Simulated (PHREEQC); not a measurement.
Predominance of Fe at 25 °C: total Fe 4e-06 mol/kgw, in an inert sodium salt; pH is set by adding NaOH or an inert acid, and the ionic strength runs from 0.010 to 0.14 mol/kgw over the map. No CO2 enters from the air. The second axis is log10 of total F in mol/kgw; Fe is present as Fe(3), under 0.21 atm of O2. Solids allowed: Hematite. Others were left out.  Each point names the form that holds most of the Fe.

All values are PHREEQC results (ion-association model, wateq4f.dat), not measurements.

```
log total F | pH from 1 to 9 in steps of 0.5
  -2.6 | c  d  d  d  a  a  a  a  a  a  a  a  a  a  a  a  a
 -3.02 | c  c  d  a  a  a  a  a  a  a  a  a  a  a  a  a  a
 -3.43 | c  c  a  a  a  a  a  a  a  a  a  a  a  a  a  a  a
 -3.85 | b  c  a  a  a  a  a  a  a  a  a  a  a  a  a  a  a
 -4.27 | b  a  a  a  a  a  a  a  a  a  a  a  a  a  a  a  a
 -4.68 | b  a  a  a  a  a  a  a  a  a  a  a  a  a  a  a  a
  -5.1 | b  a  a  a  a  a  a  a  a  a  a  a  a  a  a  a  a
 -5.52 | b  a  a  a  a  a  a  a  a  a  a  a  a  a  a  a  a
 -5.93 | b  a  a  a  a  a  a  a  a  a  a  a  a  a  a  a  a
 -6.35 | b  a  a  a  a  a  a  a  a  a  a  a  a  a  a  a  a
 -6.77 | b  a  a  a  a  a  a  a  a  a  a  a  a  a  a  a  a
 -7.18 | b  a  a  a  a  a  a  a  a  a  a  a  a  a  a  a  a
  -7.6 | b  a  a  a  a  a  a  a  a  a  a  a  a  a  a  a  a
```

Key: a = Hematite (solid), b = Fe+3, c = FeF+2, d = FeF2+.

Phases and species missing from the database can't appear, and slow reactions may keep a real system off this map. Fluoro complexes past AlF4- and FeF3 are missing from the database.
